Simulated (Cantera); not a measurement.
Charge: 1 mol C₂H₆, 0.021 mol O₂, 0.69 mol N₂, at 2.78 Torr.

These are equilibrium values from Cantera (NASA tables, ideal gas, pure condensed phases), not measurements of a reactor. Candidate condensed phases: C, C₆H₆, C₇H₈, C₈H₁₈, H₂O; 136 gas species. Kinetics and transport are ignored.

x: gas mole fraction; n: condensed amount in mol.

| T (K) | x H₂ | x H | x N₂ | x HCN | x CO | n C(graphite) |
|---|---|---|---|---|---|---|
| 1700 | 0.801 | 0.00217 | 0.184 | 0.00141 | 0.0112 | 1.95 |
| 1850 | 0.795 | 0.00790 | 0.183 | 0.00297 | 0.0112 | 1.94 |
| 2000 | 0.779 | 0.0236 | 0.180 | 0.00552 | 0.0111 | 1.93 |
| 2150 | 0.744 | ___ | 0.174 | ___ | 0.0109 | 1.91 |
| 2300 | 0.675 | 0.131 | 0.165 | 0.0137 | 0.0105 | 1.87 |
| 2450 | 0.565 | 0.248 | 0.152 | 0.0182 | 0.00985 | 1.83 |
| 2600 | ___ | ___ | ___ | 0.0213 | ___ | 1.76 |
| 2750 | 0.259 | 0.573 | 0.116 | 0.0216 | 0.00793 | 1.62 |

Q: What belongs in the gaps?

A: 
- 2150, x H: 0.0598
- 2150, x HCN: 0.00919
- 2600, x H₂: 0.416
- 2600, x H: 0.407
- 2600, x N₂: 0.134
- 2600, x CO: 0.00894
